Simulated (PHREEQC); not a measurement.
PHREEQC input (ion-association model, wateq4f.dat):

```
SOLUTION 1
  temp 29
  units mol/kgw
  pH 7 charge
  F 0.0005
  Ag 0.0005
  N(5) 0.00058
  K 0.00058
END
```

Output:

```
Initial solution 1.

-----------------------------Solution composition------------------------------

	Elements           Molality       Moles

	Ag                5.000e-04   5.000e-04
	F                 5.000e-04   5.000e-04
	K                 5.800e-04   5.800e-04
	N(5)              5.800e-04   5.800e-04

----------------------------Description of solution----------------------------

                                       pH  =   7.049      Charge balance
                                       pe  =   4.000
                        Activity of water  =   1.000
                 Ionic strength (mol/kgw)  =   1.079e-03
                       Mass of water (kg)  =   1.000e+00
                 Total alkalinity (eq/kg)  =  -9.609e-21
                       Temperature (°C)  =  29.00
                  Electrical balance (eq)  =  -2.842e-17
 Percent error, 100*(Cat-|An|)/(Cat+|An|)  =  -0.00
                               Iterations  =   3
                                  Total H  = 1.110124e+02
                                  Total O  = 5.550796e+01

----------------------------Distribution of species----------------------------

                                               Log       Log       Log    mole V
   Species          Molality    Activity  Molality  Activity     Gamma  cm³/mol

   OH-             1.565e-07   1.508e-07    -6.805    -6.822    -0.016     (0)
   H+              9.251e-08   8.929e-08    -7.034    -7.049    -0.015      0.00
   H2O             5.551e+01   1.000e+00     1.744    -0.000     0.000     18.09
Ag            5.000e-04
   Ag+             4.994e-04   4.811e-04    -3.302    -3.318    -0.016     (0)
   AgF             4.976e-07   4.977e-07    -6.303    -6.303     0.000     (0)
   AgNO3           1.378e-07   1.378e-07    -6.861    -6.861     0.000     (0)
   AgOH            5.386e-09   5.388e-09    -8.269    -8.269     0.000     (0)
   Ag(OH)2-        6.262e-14   6.033e-14   -13.203   -13.219    -0.016     (0)
F             5.000e-04
   F-              4.994e-04   4.811e-04    -3.302    -3.318    -0.016     (0)
   AgF             4.976e-07   4.977e-07    -6.303    -6.303     0.000     (0)
   HF              6.926e-08   6.928e-08    -7.160    -7.159     0.000     (0)
   HF2-            1.367e-10   1.316e-10    -9.864    -9.881    -0.016     (0)
   H2F2            1.081e-14   1.082e-14   -13.966   -13.966     0.000     (0)
H(0)          1.085e-25
   H2              5.426e-26   5.427e-26   -25.266   -25.265     0.000     (0)
K             5.800e-04
   K+              5.800e-04   5.587e-04    -3.237    -3.253    -0.016     (0)
N(5)          5.800e-04
   NO3-            5.799e-04   5.584e-04    -3.237    -3.253    -0.016     (0)
   AgNO3           1.378e-07   1.378e-07    -6.861    -6.861     0.000     (0)
O(0)          0.000e+00
   O2              0.000e+00   0.000e+00   -40.576   -40.575     0.000     (0)

------------------------------Saturation indices-------------------------------

  Phase               SI** log IAP   log K(302 K,   1 atm)

  Ag2O             -5.02      7.46   12.48  Ag2O
  AgF:4H2O         -7.23     -6.64    0.59  AgF:4H2O
  AgMetal           5.95     -7.32  -13.27  Ag
  H2(g)           -22.10    -25.27   -3.17  H2
  H2O(g)           -1.41     -0.00    1.41  H2O
  O2(g)           -37.66    -40.58   -2.92  O2

**For a gas, SI = log10(fugacity). Fugacity = pressure * phi / 1 atm.
  For ideal gases, phi = 1.
```

Precipitation was switched off in this run. Species that the database lacks are ignored. Rows of some solids may be left out of the saturation table. The pe isn't typed and stays at its default of 4, so the indices of metals, sulfur and redox gases mean little.
